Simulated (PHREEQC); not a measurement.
Part of a PHREEQC output (ion-association model, wateq4f.dat) (species under 1e-09 mol/kgw left out):

```
Initial solution 1.

-----------------------------Solution composition------------------------------

	Elements           Molality       Moles

	C(4)              1.900e-01   1.900e-01
	Cl                1.600e-02   1.600e-02
	F                 2.600e-04   2.600e-04
	K                 1.900e-01   1.900e-01
	Na                1.626e-02   1.626e-02

----------------------------Description of solution----------------------------

                                       pH  =   8.056      Charge balance
                                       pe  =   4.000
                        Activity of water  =   0.993
                 Ionic strength (mol/kgw)  =   2.076e-01
                       Mass of water (kg)  =   1.000e+00
                 Total alkalinity (eq/kg)  =   1.900e-01
                       Total CO2 (mol/kg)  =   1.900e-01
                       Temperature (°C)  =  25.00
                  Electrical balance (eq)  =  -2.277e-11
 Percent error, 100*(Cat-|An|)/(Cat+|An|)  =  -0.00
                               Iterations  =   6
                                  Total H  = 1.111972e+02
                                  Total O  = 5.607362e+01

----------------------------Distribution of species----------------------------

                                               Log       Log       Log    mole V
   Species          Molality    Activity  Molality  Activity     Gamma  cm³/mol

   OH-             1.608e-06   1.132e-06    -5.794    -5.946    -0.153     (0)
   H+              1.103e-08   8.784e-09    -7.957    -8.056    -0.099      0.00
   H2O             5.551e+01   9.930e-01     1.744    -0.003     0.000     18.07
C(4)          1.900e-01
   HCO3-           1.840e-01   1.369e-01    -0.735    -0.864    -0.129     (0)
   CO2             2.595e-03   2.722e-03    -2.586    -2.565     0.021     (0)
   CO3-2           2.387e-03   7.307e-04    -2.622    -3.136    -0.514     (0)
   NaHCO3          8.284e-04   8.690e-04    -3.082    -3.061     0.021     (0)
   NaCO3-          2.065e-04   1.536e-04    -3.685    -3.814    -0.129     (0)
Cl            1.600e-02
   Cl-             1.600e-02   1.134e-02    -1.796    -1.945    -0.149     (0)
F             2.600e-04
   F-              2.589e-04   1.822e-04    -3.587    -3.739    -0.153     (0)
   NaF             1.129e-06   1.184e-06    -5.947    -5.927     0.021     (0)
   HF              2.288e-09   2.400e-09    -8.640    -8.620     0.021     (0)
K             1.900e-01
   K+              1.900e-01   1.347e-01    -0.721    -0.871    -0.149     (0)
Na            1.626e-02
   Na+             1.522e-02   1.129e-02    -1.817    -1.947    -0.130     (0)
   NaHCO3          8.284e-04   8.690e-04    -3.082    -3.061     0.021     (0)
   NaCO3-          2.065e-04   1.536e-04    -3.685    -3.814    -0.129     (0)
   NaF             1.129e-06   1.184e-06    -5.947    -5.927     0.021     (0)

------------------------------Saturation indices-------------------------------

  Phase               SI** log IAP   log K(298 K,   1 atm)

  CO2(g)           -1.10     -2.57   -1.47  CO2
  H2(g)           -24.11    -27.26   -3.15  H2
  H2O(g)           -1.51     -0.00    1.51  H2O
  Halite           -5.47     -3.89    1.58  NaCl
  Nahcolite        -2.26     -2.81   -0.55  NaHCO3
  Natron           -5.75     -7.06   -1.31  Na2CO3:10H2O
  O2(g)           -34.97    -37.86   -2.89  O2
  Thermonatrite    -7.16     -7.03    0.12  Na2CO3:H2O
  Trona            -9.05     -9.85   -0.80  NaHCO3:Na2CO3:2H2O

**For a gas, SI = log10(fugacity). Fugacity = pressure * phi / 1 atm.
  For ideal gases, phi = 1.
```

Task: What share of the C does its main species hold, and what mean charge does dissolved C carry?

Result: HCO3- holds 97 % of the C; over all its species the charge per C is -0.99.

Precipitation was switched off in this run. Rows of some solids may be left out of the saturation table. The pe isn't typed and stays at its default of 4, so the indices of metals, sulfur and redox gases mean little.
